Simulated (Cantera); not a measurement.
Adiabatic ignition

An adiabatic, constant-volume homogeneous reactor starts with 5.92 % C2H4, 19.7 % O2, 74.4 % N2, at 1325 K and 0.480 bar.

Model: GRI-Mech 3.0 (53 species, 325 reactions), integrated in Cantera. GRI-Mech 3.0 was tuned for natural gas; its chemistry of ethylene as a main component is partial and can be far from experiment.

| t (s) | T (K) | P (bar) | x C2H4 | x O2 | x N2O | x C2H6 | x O |
|---|---|---|---|---|---|---|---|
| 7.00e-6 | 1325 | 0.480 | 0.0592 | 0.197 | <1e-12 | <1e-12 | 1.42e-11 |
| 1.46e-5 | 1325 | 0.480 | 0.0592 | 0.197 | <1e-12 | <1e-12 | 4.86e-11 |
| 3.05e-5 | 1325 | 0.480 | 0.0592 | 0.197 | <1e-12 | <1e-12 | 3.55e-10 |
| 6.37e-5 | 1325 | 0.480 | 0.0592 | 0.197 | <1e-12 | 2.30e-12 | 1.69e-8 |
| 0.000133 | 1359 | 0.493 | 0.0545 | 0.191 | 3.84e-10 | 1.92e-5 | 0.000126 |
| 0.000277 | 2738 | 1.06 | <1e-12 | 0.0425 | 4.12e-7 | <1e-12 | 0.0166 |
| 0.000579 | 2850 | 1.09 | <1e-12 | 0.0391 | 7.02e-7 | <1e-12 | 0.0129 |
| 0.00121 | 2847 | 1.09 | <1e-12 | 0.0368 | 7.68e-7 | <1e-12 | 0.0121 |
| 0.00252 | 2843 | 1.09 | <1e-12 | 0.0354 | 8.20e-7 | <1e-12 | 0.0117 |
| 0.00527 | 2843 | 1.09 | <1e-12 | 0.0352 | 8.30e-7 | <1e-12 | 0.0116 |
| 0.0110 | 2843 | 1.09 | <1e-12 | 0.0352 | 8.30e-7 | <1e-12 | 0.0116 |
| 0.0230 | 2843 | 1.09 | <1e-12 | 0.0352 | 8.30e-7 | <1e-12 | 0.0116 |
| 0.0479 | 2843 | 1.09 | <1e-12 | 0.0352 | 8.30e-7 | <1e-12 | 0.0116 |
| 0.100 | 2843 | 1.09 | <1e-12 | 0.0352 | 8.30e-7 | <1e-12 | 0.0116 |
x: mole fraction; the columns are a selection and need not sum to one.

time of steepest temperature rise: 0.155 ms
temperature at 0.100 s: 2843 K
equilibrium temperature: 2843 K
x(C2H4) at 0.100 s: <1e-12 (gas-phase equilibrium <1e-12)
x(O2) at 0.100 s: 0.0352 (gas-phase equilibrium 0.0352)
x(N2O) at 0.100 s: 8.30e-7 (gas-phase equilibrium 8.30e-7)
